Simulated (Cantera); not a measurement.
What does this Cantera script print?

```python
import numpy as np
import cantera as ct

gas_names = """
    C CN CO CO2 C2 CCN CNC C2N2 C2O C3 C3O2 C4 C4N2 C5 N NCO NO NO2 NO3 N2 N2O O O2 O3 Si SiC SiC2 SiN
    SiO SiO2 Si2 Si2C Si2N Si3
""".split()
cond_names = """
    C(gr) Si(cr) Si(L) SiC(b) SiO2(Lqz) SiO2(hqz) SiO2(L) Si2N2O(s) Si3N4(a)
""".split()


# ... load() reads the species with a 1 bar reference pressure and builds the phases ...
atoms = {
    'SiC': {'Si': 1, 'C': 1},
    'CO2': {'C': 1, 'O': 2},
    'N2': {'N': 2},
}
top_T = {'C(gr)': 4500, 'SiC(b)': 3050, 'Si2N2O(s)': 2100, 'Si3N4(a)': 2400}  # K; cautious upper limits of use, not melting points


# ... equilibrate(T, P, feed) seeds the gas with the atoms and calls Mixture.equilibrate('TP', solver="vcs", rtol=1e-11, max_steps=5000) ...
results = []
feed = {'SiC': 1, 'CO2': 0.31, 'N2': 7.4}  # mol
P = 1700  # Pa
for T in [1100, 1200, 1300, 1400, 1500, 1600, 1700, 1800]:
    mix = equilibrate(T, P, feed)
    results.append((T, P, feed, dict(zip(mix.species_names, mix.species_moles))))
    x = sorted(zip(gas.X, gas.species_names), reverse=True)
    print(f"T = {T:g} K  P = {P:g} Pa  gas = {mix.phase_moles(0):.4g} mol")
    print("   x: " + "  ".join(f"{s} {v:.3e}" for v, s in x if v > 0.001))
    print("   condensed (mol): " + ("  ".join(f"{mix.phase(i).name} {mix.phase_moles(i):.4g}"
          for i in range(1, mix.n_phases) if mix.phase_moles(i) > 1e-12) or "none"))
```

Output:

```
T = 1100 K  P = 1700 Pa  gas = 7.02 mol
   x: N2 9.829e-01  CO 1.709e-02
   condensed (mol): C(gr) 1.19  Si2N2O(s) 0.5
T = 1200 K  P = 1700 Pa  gas = 7.02 mol
   x: N2 9.829e-01  CO 1.709e-02
   condensed (mol): C(gr) 1.19  Si2N2O(s) 0.5
T = 1300 K  P = 1700 Pa  gas = 7.02 mol
   x: N2 9.829e-01  CO 1.709e-02
   condensed (mol): C(gr) 1.19  Si2N2O(s) 0.5
T = 1400 K  P = 1700 Pa  gas = 7.02 mol
   x: N2 9.829e-01  CO 1.709e-02
   condensed (mol): C(gr) 1.19  Si2N2O(s) 0.5
T = 1500 K  P = 1700 Pa  gas = 7.02 mol
   x: N2 9.829e-01  CO 1.708e-02
   condensed (mol): C(gr) 1.19  Si2N2O(s) 0.4999
T = 1600 K  P = 1700 Pa  gas = 7.819 mol
   x: N2 9.336e-01  CO 6.590e-02
   condensed (mol): SiC(b) 0.7947  Si2N2O(s) 0.1006
T = 1700 K  P = 1700 Pa  gas = 7.869 mol
   x: N2 9.308e-01  CO 6.388e-02  SiO 5.331e-03
   condensed (mol): SiC(b) 0.8073  Si2N2O(s) 0.07536
T = 1800 K  P = 1700 Pa  gas = 8.02 mol
   x: N2 9.227e-01  CO 5.800e-02  SiO 1.931e-02
   condensed (mol): SiC(b) 0.8448
```

Method: chemical equilibrium by Gibbs-energy minimisation in Cantera with the NASA 1993 tables (ideal gas, pure condensed phases). N2 is the only nitrogen source here; it is nearly inert below about 1500 K, so the nitride shown seldom forms there in practice. Mutual solubility and eutectic melting of coexisting phases are not modelled.
